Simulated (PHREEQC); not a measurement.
Part of a PHREEQC output (ion-association model, phreeqc.dat) (species under 1e-09 mol/kgw left out):

```
Initial solution 1.

-----------------------------Solution composition------------------------------

	Elements           Molality       Moles

	Cl                1.020e-01   1.020e-01
	Cu(2)             5.100e-02   5.100e-02
	S(6)              4.100e-03   4.100e-03

----------------------------Description of solution----------------------------

                                       pH  =   2.203      Charge balance
                                       pe  =   4.000
    Specific Conductance (µS/cm,  25°C)  = 11646
                        Density (g/cm³)  =   1.00356
                               Volume (L)  =   1.00368
                        Activity of water  =   0.997
                 Ionic strength (mol/kgw)  =   1.483e-01
                       Mass of water (kg)  =   1.000e+00
                 Total alkalinity (eq/kg)  =  -8.200e-03
                       Temperature (°C)  =  25.00
                  Electrical balance (eq)  =   8.193e-13
 Percent error, 100*(Cat-|An|)/(Cat+|An|)  =   0.00
                               Iterations  =   8
                                  Total H  = 1.110206e+02
                                  Total O  = 5.552262e+01

----------------------------Distribution of species----------------------------

                                               Log       Log       Log    mole V
   Species          Molality    Activity  Molality  Activity     Gamma  cm³/mol

   H+              7.733e-03   6.259e-03    -2.112    -2.203    -0.092      0.00
   H2O             5.551e+01   9.973e-01     1.744    -0.001     0.000     18.07
Cl            1.020e-01
   Cl-             9.757e-02   7.199e-02    -1.011    -1.143    -0.132     18.40
   CuCl+           4.195e-03   3.107e-03    -2.377    -2.508    -0.130      1.04
   CuCl2           1.161e-04   1.201e-04    -3.935    -3.920     0.015     31.02
   CuCl3-          4.143e-08   3.068e-08    -7.383    -7.513    -0.130     (0)
Cu(2)         5.100e-02
   Cu+2            4.484e-02   1.604e-02    -1.348    -1.795    -0.447    -25.85
   CuCl+           4.195e-03   3.107e-03    -2.377    -2.508    -0.130      1.04
   CuSO4           1.844e-03   1.908e-03    -2.734    -2.719     0.015     13.09
   CuCl2           1.161e-04   1.201e-04    -3.935    -3.920     0.015     31.02
   CuCl3-          4.143e-08   3.068e-08    -7.383    -7.513    -0.130     (0)
   CuOH+           3.450e-08   2.555e-08    -7.462    -7.593    -0.130     (0)
S(6)          4.100e-03
   CuSO4           1.844e-03   1.908e-03    -2.734    -2.719     0.015     13.09
   SO4-2           1.789e-03   5.828e-04    -2.747    -3.234    -0.487     15.85
   HSO4-           4.666e-04   3.547e-04    -3.331    -3.450    -0.119     40.60

------------------------------Saturation indices-------------------------------

  Phase               SI** log IAP   log K(298 K,   1 atm)

  H2(g)           -12.46    -15.56   -3.10  H2
  H2O(g)           -1.50     -0.00    1.50  H2O
  O2(g)           -58.38    -61.27   -2.89  O2

**For a gas, SI = log10(fugacity). Fugacity = pressure * phi / 1 atm.
  For ideal gases, phi = 1.
```

Problem. What share of the Cl does its main species hold, and what mean charge does dissolved Cl carry?

Solution. Cl- holds 96 % of the Cl; over all its species the charge per Cl is -0.92.

No solid was allowed to form. Complexes and solids missing from the database can't appear. Rows of some solids may be left out of the saturation table. The pe isn't typed and stays at its default of 4, so the indices of metals, sulfur and redox gases mean little. The printed conductance leaves out ions that have no diffusion coefficient in the database.
